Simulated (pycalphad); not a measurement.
An equivalent pycalphad script:

```python
from pycalphad import Database, equilibrium, calculate, variables as v
import numpy as np
db = Database('COST507.tdb')
comps = ['SI', 'MN', 'VA']
phases = ['BCC_A2', 'CBCC_A12', 'CUB_A13', 'DIAMOND_A4', 'FCC_A1', 'LIQUID', 'MN11SI19', 'MN3SI', 'MN5SI3', 'MN6SI', 'MN9SI2', 'MNSI']
eq = equilibrium(db, comps, phases, {v.X('MN'): 0.318, v.T: np.arange(2350, 499, -100), v.P: 101325, v.N: 1}, output=['HM', 'SM'])
```

All values are pycalphad results on the COST 507 light-alloy database (1999) (1 atm), not direct measurements. No gas phase is included, though pure Mn would boil below 2350 K. These are 1990s assessments: newer ones move some temperatures and phases. Amounts are mole fractions of atoms. Diffusion is slow at the low end, where real alloys seldom reach equilibrium.

Results at three of the temperatures:

```
T = 1950.00 K, P = 101325 Pa, N = 1 mol of atoms
G = -131950 J/mol, H = 63896 J/mol, S = 100.43 J/(mol K)  (SER reference)
chemical potentials (J/mol): Si -101945, Mn -196300
phase             fraction      x(Si)      x(Mn)
LIQUID              1.0000     0.6820     0.3180
```

```
T = 1450.00 K, P = 101325 Pa, N = 1 mol of atoms
G = -84115 J/mol, H = 46976 J/mol, S = 90.41 J/(mol K)  (SER reference)
chemical potentials (J/mol): Si -54717, Mn -147165
phase             fraction      x(Si)      x(Mn)
LIQUID              1.0000     0.6820     0.3180
```

```
T = 750.00 K, P = 101325 Pa, N = 1 mol of atoms
G = -43360 J/mol, H = -7313 J/mol, S = 48.06 J/(mol K)  (SER reference)
chemical potentials (J/mol): Si -19438, Mn -94664
phase             fraction      x(Si)      x(Mn)
MN11SI19            0.8673     0.6333     0.3667
DIAMOND_A4          0.1327     1.0000       none
```

Changes of the phase set, refined by bisection:

| T (K) | phases above | phases below |
|---|---|---|
| 1430.2 | LIQUID | DIAMOND_A4 + LIQUID |
| 1417.1 | DIAMOND_A4 + LIQUID | DIAMOND_A4 + MN11SI19 |

Database names, with the compositions (at.%) that they take in these runs: MN11SI19: Si 63 Mn 37. DIAMOND_A4 is diamond (Si). An entry "none" or "no" means that the model of the phase leaves that element out.
